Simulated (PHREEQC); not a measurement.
## Leach liquor

Solution (25 °C): 0.0078 mol/kgw HCl, 0.0001 mol/kgw CuSO4 and 8.7e-05 mol/kgw NiSO4. Closed to the air; pH follows from the charge balance.

Equilibrium calculation in PHREEQC: ion-association model, wateq4f.dat.

Give the saturation index SI = log(IAP/K) of Chalcanthite (CuSO4:5H2O), Morenosite (NiSO4:7H2O), before anything precipitates. Which could form?

Chalcanthite -5.61; Morenosite -5.96. All of them are undersaturated. (pH 2.15.)

A positive SI says that a solid can form, not how fast.
